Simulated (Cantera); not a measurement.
# Fe₂O₃ + SO₂ + N₂ (roasting and sulfation)

A closed system holds: 1 mol Fe₂O₃, 3.6 mol SO₂, a varied amount of N₂, at 350000 Pa.

Equilibrium computed with Cantera from the NASA thermochemical tables; the gas is ideal and each condensed phase is pure. Candidate condensed phases: Fe, FeO, FeS, FeSO₄, FeS₂, Fe₂O₃, Fe₂(SO₄)₃, Fe₃O₄, S; 19 gas species. Mutual solubility and eutectic melting of coexisting phases are not modelled. Rates play no part.

Stable condensed phases:

```
T in °C \ n(N₂) in mol
         0.51    1    2  3.9  7.7   15   30
   1500     A    A    A    A    A    A    A
   1425     A    A    A    A    A    A    A
   1350     B    B    B    A    A    A    A
   1275     B    B    B    B    B    B    A
   1200     B    B    B    B    B    B    B
   1125     B    B    B    B    B    B    B
   1050     B    B    B    B    B    B    B
    975     B    B    B    B    B    B    B
    900     B    B    B    B    B    B    B
```

A: Fe₃O₄; B: Fe₂O₃ + Fe₃O₄.
